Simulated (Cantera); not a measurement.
Stirred combustor or abatement burner

A perfectly stirred reactor is fed with C2H6 : O2 : N2 = 1 : 6.6 : 34 (molar parts), equivalence ratio 0.53, at 10.0 bar; it is adiabatic with a 498 K inlet, and is followed from long to short residence time, starting on the burning branch (τ in s: 0.11, 0.035, 0.011, 0.0035, 0.0011, 0.00035, 0.00011, 3.5e-05, 1.1e-05).

Model: GRI-Mech 3.0 (53 species, 325 reactions), integrated in Cantera.

```tsv
τ (s)	T (K)	x C2H6	x O2	x H	x O	x CH2	x H2
0.11	1485	2.53e-6	0.0738	1.69e-7	3.13e-6	3.88e-10	4.74e-6
0.035	1482	6.34e-6	0.0740	4.92e-7	5.97e-6	1.37e-9	1.15e-5
0.011	1472	1.77e-5	0.0746	1.43e-6	1.11e-5	4.90e-9	3.22e-5
0.0035	1430	7.50e-5	0.0774	3.59e-6	1.53e-5	1.36e-8	0.000139
0.0011	498	0.0240	0.159	<1e-12	<1e-12	<1e-12	<1e-12
0.00035	498	0.0240	0.159	<1e-12	<1e-12	<1e-12	<1e-12
0.00011	498	0.0240	0.159	<1e-12	<1e-12	<1e-12	<1e-12
3.5e-5	498	0.0240	0.159	<1e-12	<1e-12	<1e-12	<1e-12
1.1e-5	498	0.0240	0.159	<1e-12	<1e-12	<1e-12	<1e-12
```
x: mole fraction; the columns are a selection and need not sum to one.
